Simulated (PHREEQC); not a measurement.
NaOH is added in steps, without added water, to 1 kg of water holding 0.096 mol/kgw SrCl2, 0.00057 mol/kgw NaBr and 0.15 mol/kgw NH4HF2, at 25 °C. Oxygen is held at 0.21 atm. No CO2 enters from the air. Solids allowed: SrF2, Halite. Others were left out.

Base run: PHREEQC, ion-association model, wateq4f.dat. Each further column changes one thing. The table gives Sr in solution (mol/kgw).

```tsv
NaOH added (mol)	base	all activity coefficients set to 1	Davies equation for every ion	metal-ligand complexes left out	Debye-Hückel limiting law
0	0.00299	0.00173	?	0.00299	0.00443
0.03	0.000669	0.000284	0.000620	0.000667	0.00128
0.0675	3.56e-5	6.17e-6	3.26e-5	3.46e-5	0.000131
0.0975	8.64e-6	1.33e-6	7.74e-6	8.28e-6	3.98e-5
0.135	2.86e-6	4.16e-7	2.48e-6	2.69e-6	1.60e-5
0.165	2.04e-6	2.95e-7	1.74e-6	1.89e-6	?
0.2025	2.07e-6	3.07e-7	1.78e-6	1.89e-6	1.23e-5
0.2325	2.10e-6	3.17e-7	1.81e-6	1.89e-6	1.23e-5
0.27	2.14e-6	3.29e-7	1.85e-6	1.89e-6	1.25e-5
0.3	2.18e-6	3.41e-7	?	1.91e-6	1.27e-5
```

Problem. Fill in the missing entries.

Solution. 
- 0, Davies equation for every ion: 0.00280
- 0.165, Debye-Hückel limiting law: 1.22e-5
- 0.3, Davies equation for every ion: 1.88e-6

wateq4f.dat counts part of the HF as a dimer, H2F2, which phreeqc.dat doesn't know; its constant is uncertain.
